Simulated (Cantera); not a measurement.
Input (Python, Cantera) and output of one run.

```python
import numpy as np
import cantera as ct

gas_names = """
    N NO NO2 NO3 N2 N2O O O2 O3 Ti TiO TiO2
""".split()
cond_names = """
    Ti(a) Ti(b) Ti(L) TiN(s) TiN(L) TiO(a) TiO(b) TiO(L) TiO2(ru) TiO2(L) Ti2O3(a) Ti2O3(b) Ti2O3(L)
    Ti3O5(a) Ti3O5(b) Ti3O5(L) Ti4O7(s) Ti4O7(L)
""".split()


# ... load() reads the species with a 1 bar reference pressure and builds the phases ...
atoms = {
    'TiN': {'Ti': 1, 'N': 1},
    'O2': {'O': 2},
    'N2': {'N': 2},
}
top_T = {}  # K; cautious upper limits of use, not melting points


# ... equilibrate(T, P, feed) seeds the gas with the atoms and calls Mixture.equilibrate('TP', solver="vcs", rtol=1e-11, max_steps=5000) ...
results = []
feed = {'TiN': 1, 'O2': 0.15, 'N2': 17}  # mol
T = 1298.15  # K
P = 13332.2  # Pa
mix = equilibrate(T, P, feed)
results.append((T, P, feed, dict(zip(mix.species_names, mix.species_moles))))
x = sorted(zip(gas.X, gas.species_names), reverse=True)
print(f"T = {T:g} K  P = {P:g} Pa  gas = {mix.phase_moles(0):.4g} mol")
print("   x: " + "  ".join(f"{s} {v:.3e}" for v, s in x if v > 1e-05))
print("   condensed (mol): " + ("  ".join(f"{mix.phase(i).name} {mix.phase_moles(i):.4g}"
      for i in range(1, mix.n_phases) if mix.phase_moles(i) > 1e-12) or "none"))
```

It prints:

```
T = 1298.15 K  P = 13332.2 Pa  gas = 17.09 mol
   x: N2 1.000e+00
   condensed (mol): TiN(s) 0.8286  Ti4O7(s) 0.04286
```

Cantera equilibrium calculation (NASA polynomials, part measured and part estimated; ideal gas, pure solids and liquids). Mutual solubility and eutectic melting of coexisting phases are not modelled. TiN: taken at fixed stoichiometry. Condensed phases not in the tables: Magnéli phases beyond Ti4O7.
